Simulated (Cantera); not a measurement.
Cantera run:

```python
import numpy as np
import cantera as ct

gas_names = """
    H2O O2 H2O2
""".split()
cond_names = """
    Sr(a) Sr(b) Sr(L) SrO2H2(s) SrO2H2(L)
""".split()


def load(file, names, dense=False):
    # The tables refer to 1 bar. Condensed volumes are neglected.
    table = {s.name: s for s in ct.Species.list_from_file(file)}
    out = []
    for n in names:
        d = dict(table[n].input_data)
        d["thermo"] = dict(d["thermo"], **{"reference-pressure": 1e5})
        if dense:
            d["equation-of-state"] = {"model": "constant-volume", "density": "1e6 g/cm^3"}
        out.append(ct.Species.from_dict(d))
    return out


species = {s.name: s for s in load("nasa_gas.yaml", gas_names) + load("nasa_condensed.yaml", cond_names)}
# Each term lists the table entries of one substance; the one whose range holds T is used.
reactions = {
    '2 H2O(g) + O2(g) + 2 Sr = 2 Sr(OH)2':
        [(-2, ['H2O']), (-1, ['O2']), (-2, ['Sr(a)', 'Sr(b)', 'Sr(L)']), (2, ['SrO2H2(s)', 'SrO2H2(L)'])],
    'H2O2(g) + Sr = Sr(OH)2':
        [(-1, ['H2O2']), (-1, ['Sr(a)', 'Sr(b)', 'Sr(L)']), (1, ['SrO2H2(s)', 'SrO2H2(L)'])],
}


def pick(names, T):
    return next(species[n] for n in names if species[n].thermo.min_temp <= T <= species[n].thermo.max_temp)


results = []
for label, terms in reactions.items():
    print(label)
    print("     T/K   dH/kJ  dS/(J/K)   dG/kJ   log10 K")
    for T in [698, 748, 798, 848, 898, 948, 998]:
        used = [(nu, pick(names, T)) for nu, names in terms]
        dH = sum(nu * s.thermo.h(T) for nu, s in used) / 1e6
        dS = sum(nu * s.thermo.s(T) for nu, s in used) / 1e3
        dG = dH - T * dS / 1e3
        logK = -dG * 1e6 / (ct.gas_constant * T * np.log(10))
        results.append((label, T, dH, dS, dG, logK, [s.name for _, s in used]))
        print(f"{T:8g} {dH:8.1f} {dS:8.1f} {dG:8.1f} {logK:8.2f}")
```

Result:

```
2 H2O(g) + O2(g) + 2 Sr = 2 Sr(OH)2
     T/K   dH/kJ  dS/(J/K)   dG/kJ   log10 K
     698  -1436.5   -466.4  -1111.0    83.14
     748  -1431.8   -459.9  -1087.8    75.96
     798  -1384.0   -398.8  -1065.8    69.76
     848  -1378.6   -392.2  -1046.0    64.43
     898  -1371.5   -384.1  -1026.6    59.71
     948  -1364.5   -376.5  -1007.6    55.52
     998  -1357.6   -369.4   -988.9    51.76
H2O2(g) + Sr = Sr(OH)2
     T/K   dH/kJ  dS/(J/K)   dG/kJ   log10 K
     698   -823.4   -174.9   -701.3    52.48
     748   -821.1   -171.9   -692.6    48.36
     798   -797.4   -141.5   -684.5    44.80
     848   -794.8   -138.4   -677.5    41.73
     898   -791.4   -134.5   -670.7    39.01
     948   -788.1   -130.9   -664.0    36.59
     998   -784.8   -127.5   -657.6    34.42
```

Source: NASA polynomial tables (part measured, part estimated), evaluated in Cantera. Condensed species are held in their standard states even where they would react or evaporate.
